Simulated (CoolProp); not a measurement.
200 sccm (0 °C, 1 atm) of nitrogen bubbles through liquid n-dodecane at 372 K and leaves saturated at a total pressure of 0.0417 MPa (ideal gas phase). Each further row changes one setting.

Computed with CoolProp (reference Helmholtz-energy equation of state, Lemmon 2004). It is a short technical equation, of lower accuracy than the large ones.

```csv
case,vapour pressure (kPa),mole fraction of vapour,delivery (mg/min),delivery (sccm),change of delivery for a bath 1 K warmer (%)
as stated,1.92,0.0460,73.3,9.65,5.1
bath temperature 377 K,2.43,0.0582,93.9,12.4,5.0
total pressure 0.0834 MPa,1.92,0.0230,35.8,4.71,5.0
```
